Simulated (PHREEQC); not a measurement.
Predominance of Si at 25 °C: total Si 0.0001 mol/kgw, in an inert sodium salt; pH is set by adding NaOH or an inert acid, and the ionic strength runs from 0.0013 to 0.45 mol/kgw over the map. No CO2 enters from the air. The second axis is log10 of total F in mol/kgw; Si is present as Si, under 0.21 atm of O2. Only these solids could form: Quartz.  Each point names the form that holds most of the Si.

Model: ion-association model, wateq4f.dat, run in PHREEQC.

**Question.** Which form predominates at each of these points? (1) pH 11.5, log total F -1.5; (2) pH 5.5, log total F -7; (3) pH 11.5, log total F -2.5; (4) pH 4, log total F -1.5; (5) pH 7.75, log total F -4.

**Answer.** (1) H3SiO4-; (2) H4SiO4 (aq); (3) H3SiO4-; (4) SiF6-2; (5) H4SiO4 (aq).

Phases and species missing from the database can't appear, and slow reactions may keep a real system off this map. SiF6-2 is the database's only silicon fluoride.
